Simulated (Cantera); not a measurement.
Standard-state values (1 bar) from the NASA 1993 polynomials, evaluated with Cantera. Values are per mole of reaction as written; species without (g) are pure solids or liquids, kept so even where they would boil at 1 bar.

BF3(g) + NO(g) ⇌ B + NF3(g) + O(g)

```json
[
 {"T (K)": "300", "ΔH° (kJ)": "1161.9", "ΔS° (J/K)": "-37.4", "ΔG° (kJ)": "1173.1", "log10 K": "-204.25"},
 {"T (K)": "1550", "ΔH° (kJ)": "[?]", "ΔS° (J/K)": "[?]", "ΔG° (kJ)": "[?]", "log10 K": "[?]"},
 {"T (K)": "1650", "ΔH° (kJ)": "1183.2", "ΔS° (J/K)": "-12.2", "ΔG° (kJ)": "1203.2", "log10 K": "-38.09"},
 {"T (K)": "1750", "ΔH° (kJ)": "1184.9", "ΔS° (J/K)": "-11.1", "ΔG° (kJ)": "1204.4", "log10 K": "-35.95"},
 {"T (K)": "1850", "ΔH° (kJ)": "1186.7", "ΔS° (J/K)": "-10.1", "ΔG° (kJ)": "1205.5", "log10 K": "-34.04"},
 {"T (K)": "1950", "ΔH° (kJ)": "1188.5", "ΔS° (J/K)": "-9.2", "ΔG° (kJ)": "1206.4", "log10 K": "-32.32"},
 {"T (K)": "2050", "ΔH° (kJ)": "[?]", "ΔS° (J/K)": "[?]", "ΔG° (kJ)": "[?]", "log10 K": "[?]"}
]
```

Question: What belongs in the gaps?

Answer: 
- 1550, ΔH° (kJ): 1181.4
- 1550, ΔS° (J/K): -13.2
- 1550, ΔG° (kJ): 1202.0
- 1550, log10 K: -40.51
- 2050, ΔH° (kJ): 1190.4
- 2050, ΔS° (J/K): -8.3
- 2050, ΔG° (kJ): 1207.3
- 2050, log10 K: -30.76
